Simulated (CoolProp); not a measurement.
R1123 at 293.15 K and 2.75 MPa is throttled through a valve to 0.89 MPa with no heat exchange. Each further row changes one setting.

Values from CoolProp's reference Helmholtz-energy equation of state, Akasaka 2020.

| case | temperature change (K) | final phase | final density (kg/m³) |
|---|---|---|---|
| as stated | (withheld) | (withheld) | (withheld) |
| outlet pressure 0.267 MPa | (withheld) | two-phase, vapour fraction 0.414 | (withheld) |
| outlet pressure 1.16 MPa | -17.7 | two-phase, vapour fraction 0.160 | (withheld) |

**Question.** Fill in the missing entries.

**Answer.** 
- as stated, temperature change (K): -26.6
- as stated, final phase: two-phase, vapour fraction 0.224
- as stated, final density (kg/m³): 157
- outlet pressure 0.267 MPa, temperature change (K): -60.3
- outlet pressure 0.267 MPa, final density (kg/m³): 29.1
- outlet pressure 1.16 MPa, final density (kg/m³): 260
